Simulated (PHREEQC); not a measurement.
PHREEQC input (ion-association model, phreeqc.dat):

```
SOLUTION 1
  temp 20
  units mol/kgw
  pH 7 charge
  Br 0.047
  Cl 0.42
  Al 0.14
END
```

Output:

```
Initial solution 1.

-----------------------------Solution composition------------------------------

	Elements           Molality       Moles

	Al                1.400e-01   1.400e-01
	Br                4.700e-02   4.700e-02
	Cl                4.200e-01   4.200e-01

----------------------------Description of solution----------------------------

                                       pH  =   1.454      Charge balance
                                       pe  =   4.000
    Specific Conductance (µS/cm,  20°C)  = 36418
                        Density (g/cm³)  =   1.01712
                               Volume (L)  =   1.00526
                        Activity of water  =   0.989
                 Ionic strength (mol/kgw)  =   8.870e-01
                       Mass of water (kg)  =   1.000e+00
                 Total alkalinity (eq/kg)  =  -4.700e-02
                       Temperature (°C)  =  20.00
                  Electrical balance (eq)  =   8.166e-16
 Percent error, 100*(Cat-|An|)/(Cat+|An|)  =   0.00
                               Iterations  =  13
                                  Total H  = 1.110595e+02
                                  Total O  = 5.550623e+01

----------------------------Distribution of species----------------------------

                                               Log       Log       Log    mole V
   Species          Molality    Activity  Molality  Activity     Gamma  cm³/mol

   H+              4.701e-02   3.516e-02    -1.328    -1.454    -0.126      0.00
   OH-             3.262e-13   1.925e-13   -12.487   -12.716    -0.229     -2.54
   H2O             5.551e+01   9.889e-01     1.744    -0.005     0.000     18.05
Al            1.400e-01
   Al+3            1.400e-01   1.026e-02    -0.854    -1.989    -1.135    -39.84
   AlOH+2          1.069e-05   2.064e-06    -4.971    -5.685    -0.715    -26.41
   Al(OH)2+        4.377e-10   2.901e-10    -9.359    -9.537    -0.179     (0)
   Al(OH)3         6.698e-16   8.216e-16   -15.174   -15.085     0.089     (0)
   Al(OH)4-        6.485e-20   4.098e-20   -19.188   -19.387    -0.199     (0)
Br            4.700e-02
   Br-             4.700e-02   2.659e-02    -1.328    -1.575    -0.247     25.05
Cl            4.200e-01
   Cl-             4.200e-01   2.592e-01    -0.377    -0.586    -0.210     18.71
H(0)          1.502e-14
   H2              7.508e-15   9.209e-15   -14.124   -14.036     0.089     28.61
O(0)          0.000e+00
   O2              0.000e+00   0.000e+00   -66.048   -65.959     0.089     29.98

------------------------------Saturation indices-------------------------------

  Phase               SI** log IAP   log K(293 K,   1 atm)

  Al(OH)3(a)       -8.77      2.36   11.13  Al(OH)3
  Gibbsite         -6.04      2.36    8.40  Al(OH)3
  H2(g)           -10.95    -14.04   -3.09  H2
  H2O(g)           -1.64     -0.00    1.63  H2O
  O2(g)           -63.10    -65.96   -2.85  O2

**For a gas, SI = log10(fugacity). Fugacity = pressure * phi / 1 atm.
  For ideal gases, phi = 1.
```

No solid was allowed to form. The ionic strength is past about 0.7 mol/kgw, beyond the range of this activity model, so the values are rough. Rows of some solids may be left out of the saturation table. The pe isn't typed and stays at its default of 4, so the indices of metals, sulfur and redox gases mean little.
